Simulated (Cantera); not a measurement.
What does this Cantera script print?

```python
import numpy as np
import cantera as ct

gas_names = """
    CL CL2 H HCL H2 N NH NH2 NH3 N2 N2H2 N2H4 Ti TiCL TiCL2 TiCL3 TiCL4
""".split()
cond_names = """
    NH4CL(a) NH4CL(b) Ti(a) Ti(b) Ti(L) TiCL2(s) TiCL3(s) TiCL4(L) TiN(s) TiN(L)
""".split()


# ... load() reads the species with a 1 bar reference pressure and builds the phases ...
atoms = {
    'TiCl4': {'Ti': 1, 'CL': 4},
    'H2': {'H': 2},
    'N2': {'N': 2},
}
top_T = {'TiCL2(s)': 1300, 'TiCL3(s)': 1000}  # K; cautious upper limits of use, not melting points


# ... equilibrate(T, P, feed) seeds the gas with the atoms and calls Mixture.equilibrate('TP', solver="vcs", rtol=1e-11, max_steps=5000) ...
results = []
T = 1923  # K
P = 13332.2  # Pa
for m in [0.41, 0.55, 0.73, 0.97, 1.3, 1.7, 2.3, 3.1, 4.1, 5.5, 7.3, 9.7, 13]:
    feed = {'TiCl4': 1, 'H2': 2.2, 'N2': m}  # mol
    mix = equilibrate(T, P, feed)
    results.append((T, P, feed, dict(zip(mix.species_names, mix.species_moles))))

top = {s: max(r[3][s] / sum(r[3][g] for g in gas_names) for r in results) for s in gas_names}
cols = sorted((s for s in top if top[s] > 0.001), key=lambda s: -top[s])[:8]
seen = [c for c in cond_names if any(r[3].get(c, 0) > 1e-12 for r in results)]
print("log10 of partial pressures in bar; condensed amounts in mol")
print(f"{'n(N2)':>10s}" + "".join(f"{s[:9]:>10s}" for s in cols + seen))
for T, P, feed, n in results:
    ng = sum(n[g] for g in gas_names)
    print(f"{feed['N2']:10.4g}" + "".join(f"{np.log10(max(n[s] / ng * P / 1e5, 1e-99)):10.3f}" for s in cols)
          + "".join(f"{n.get(c, 0):10.4g}" for c in seen))
```

Result:

```
log10 of partial pressures in bar; condensed amounts in mol
     n(N2)        N2       HCL        H2     TiCL3     TiCL4     TiCL2        CL         H    TiN(s)
      0.41    -2.023    -1.261    -1.359    -1.675    -2.714    -2.754    -3.731    -3.705    0.2345
      0.55    -1.879    -1.259    -1.384    -1.703    -2.728    -2.796    -3.716    -3.718    0.2577
      0.73    -1.750    -1.262    -1.412    -1.734    -2.747    -2.838    -3.705    -3.732    0.2792
      0.97    -1.631    -1.270    -1.445    -1.770    -2.775    -2.882    -3.697    -3.749    0.3002
       1.3    -1.517    -1.286    -1.486    -1.813    -2.813    -2.930    -3.692    -3.769    0.3211
       1.7    -1.423    -1.307    -1.529    -1.858    -2.859    -2.976    -3.692    -3.791    0.3398
       2.3    -1.327    -1.339    -1.587    -1.918    -2.922    -3.032    -3.696    -3.819    0.3604
       3.1    -1.244    -1.381    -1.653    -1.986    -2.999    -3.091    -3.705    -3.852    0.3803
       4.1    -1.176    -1.430    -1.723    -2.058    -3.084    -3.150    -3.718    -3.888    0.3985
       5.5    -1.116    -1.490    -1.807    -2.144    -3.188    -3.217    -3.736    -3.929    0.4173
       7.3    -1.067    -1.557    -1.896    -2.235    -3.301    -3.286    -3.758    -3.974    0.4352
       9.7    -1.026    -1.632    -1.994    -2.335    -3.428    -3.360    -3.785    -4.023    0.4529
        13    -0.992    -1.717    -2.102    -2.445    -3.569    -3.439    -3.816    -4.077    0.4708
```

Cantera equilibrium calculation (NASA polynomials, part measured and part estimated; ideal gas, pure solids and liquids). The tables' values for TiCl2 are old estimates; treat these amounts as uncertain. TiN: taken at fixed stoichiometry.
